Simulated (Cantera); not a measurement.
Charge: 1 mol SrF2, 4.2 mol H2O, 64 mol H2, held at 800 K and 0.0750 bar.

Method: chemical equilibrium by Gibbs-energy minimisation in Cantera with the NASA 1993 tables (ideal gas, pure condensed phases). Candidate condensed phases: H2O, Sr, SrF2, SrO, Sr(OH)2; 28 gas species. Equilibrium is a limit: real reactors are often held back by kinetics, nucleation or transport.

Task: What is the equilibrium state?

Result: 
```
Quantity                                  Result
-------------------------------------  ---------
x(H2)                                      0.938
x(H2O)                                    0.0616
n(SrF2(s))                             1.000 mol
gas amount                             68.20 mol
log10 activity of Sr(OH)2(l) (absent)      -1.00
log10 activity of Sr(s) (absent)          -18.96
```
